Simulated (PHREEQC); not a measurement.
Predominance of As at 25 °C: total As 4e-05 mol/kgw, in an inert sodium salt; pH is set by adding NaOH or an inert acid, and the ionic strength runs from 0.010 to 0.15 mol/kgw over the map. No CO2 enters from the air. The second axis is pe, inside the stability field of water, with full redox equilibrium. The run lets Arsenolite, As_native precipitate or redissolve, and no other solid.  Each point names the form that holds most of the As.

Equilibrium calculation in PHREEQC: ion-association model, wateq4f.dat.

Task: At pe = -2, how does the predominant form change with pH (grid from 3 to 13, step 1)?

Result: As_native (solid) at pH 3 to 4; H3AsO3 (aq) at pH 5 to 8; HAsO4-2 at pH 9 to 11; AsO4-3 at pH 12 to 13.

Task: At pe = 5, how does the predominant form change with pH (grid from 1 to 13, step 1)?

Result: H3AsO3 (aq) at pH 1 to 3; H2AsO4- at pH 4 to 7; HAsO4-2 at pH 8 to 11; AsO4-3 at pH 12 to 13.

Phases and species missing from the database can't appear, and slow reactions may keep a real system off this map.
